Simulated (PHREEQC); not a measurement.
Part of a PHREEQC output (ion-association model, wateq4f.dat) (species under 1e-09 mol/kgw left out):

```
Initial solution 1.

-----------------------------Solution composition------------------------------

	Elements           Molality       Moles

	Cd                8.300e-02   8.300e-02
	Cl                5.200e-02   5.200e-02
	I                 1.141e-01   1.141e-01
	K                 1.400e-04   1.400e-04
	Na                6.800e-03   6.800e-03
	P                 1.440e-02   1.440e-02

----------------------------Description of solution----------------------------

                                       pH  =   2.502      Charge balance
                                       pe  =   4.000
                        Activity of water  =   0.997
                 Ionic strength (mol/kgw)  =   9.939e-02
                       Mass of water (kg)  =   1.000e+00
                 Total alkalinity (eq/kg)  =  -7.600e-03
                       Temperature (°C)  =  25.00
                  Electrical balance (eq)  =   1.101e-16
 Percent error, 100*(Cat-|An|)/(Cat+|An|)  =   0.00
                               Iterations  =  11
                                  Total H  = 1.110488e+02
                                  Total O  = 5.556382e+01

----------------------------Distribution of species----------------------------

                                               Log       Log       Log    mole V
   Species          Molality    Activity  Molality  Activity     Gamma  cm³/mol

   H+              3.811e-03   3.147e-03    -2.419    -2.502    -0.083      0.00
   H2O             5.551e+01   9.969e-01     1.744    -0.001     0.000     18.07
Cd            8.300e-02
   CdI+            3.062e-02   2.393e-02    -1.514    -1.621    -0.107     (0)
   CdI2            2.095e-02   2.144e-02    -1.679    -1.669     0.010     (0)
   CdCl+           1.614e-02   1.262e-02    -1.792    -1.899    -0.107     (0)
   Cd+2            1.396e-02   5.208e-03    -1.855    -2.283    -0.428     (0)
   CdCl2           1.304e-03   1.334e-03    -2.885    -2.875     0.010     (0)
   CdCl3-          2.731e-05   2.135e-05    -4.564    -4.671    -0.107     (0)
   CdOHCl          1.613e-09   1.651e-09    -8.792    -8.782     0.010     (0)
Cl            5.200e-02
   Cl-             3.317e-02   2.536e-02    -1.479    -1.596    -0.117     (0)
   CdCl+           1.614e-02   1.262e-02    -1.792    -1.899    -0.107     (0)
   CdCl2           1.304e-03   1.334e-03    -2.885    -2.875     0.010     (0)
   CdCl3-          2.731e-05   2.135e-05    -4.564    -4.671    -0.107     (0)
   CdOHCl          1.613e-09   1.651e-09    -8.792    -8.782     0.010     (0)
I             1.141e-01
   I-              4.162e-02   3.253e-02    -1.381    -1.488    -0.107     (0)
   CdI+            3.062e-02   2.393e-02    -1.514    -1.621    -0.107     (0)
   CdI2            2.095e-02   2.144e-02    -1.679    -1.669     0.010     (0)
K             1.400e-04
   K+              1.400e-04   1.071e-04    -3.854    -3.970    -0.117     (0)
Na            6.800e-03
   Na+             6.800e-03   5.324e-03    -2.167    -2.274    -0.106     (0)
   NaHPO4-         2.173e-09   1.714e-09    -8.663    -8.766    -0.103     (0)
P             1.440e-02
   H2PO4-          1.061e-02   8.368e-03    -1.974    -2.077    -0.103     (0)
   H3PO4           3.789e-03   3.877e-03    -2.421    -2.412     0.010     (0)
   HPO4-2          4.380e-07   1.651e-07    -6.359    -6.782    -0.424     (0)
   NaHPO4-         2.173e-09   1.714e-09    -8.663    -8.766    -0.103     (0)

------------------------------Saturation indices-------------------------------

  Phase               SI** log IAP   log K(298 K,   1 atm)

  Cd(gamma)       -23.87    -10.28   13.59  Cd
  Cd(OH)2         -10.93      2.72   13.65  Cd(OH)2
  Cd(OH)2(a)      -11.01      2.72   13.73  Cd(OH)2
  CdCl2            -4.79     -5.47   -0.68  CdCl2
  CdCl2:2.5H2O     -3.54     -5.48   -1.94  CdCl2:2.5H2O
  CdCl2:H2O        -3.77     -5.48   -1.71  CdCl2:H2O
  CdI2             -1.65     -5.26   -3.61  CdI2
  CdMetal         -23.77    -10.28   13.49  Cd
  CdOHCl           -4.90     -1.38    3.52  CdOHCl
  H2(g)           -13.00    -16.15   -3.15  H2
  H2O(g)           -1.51     -0.00    1.51  H2O
  Halite           -5.45     -3.87    1.58  NaCl
  Monteponite     -11.05      2.72   13.77  CdO
  O2(g)           -57.18    -60.07   -2.89  O2

**For a gas, SI = log10(fugacity). Fugacity = pressure * phi / 1 atm.
  For ideal gases, phi = 1.
```

Question: What share of the I does its main species hold, and what mean charge does dissolved I carry?

Answer: CdI2 holds 37 % of the I; over all its species the charge per I is -0.10.

No solid was allowed to form. Species that the database lacks are ignored. H3PO4, which wateq4f.dat lacks, is added to it with the constant of phreeqc.dat. The database has no phosphate complexes of Cd. Rows of some solids may be left out of the saturation table. The pe isn't typed and stays at its default of 4, so the indices of metals, sulfur and redox gases mean little.
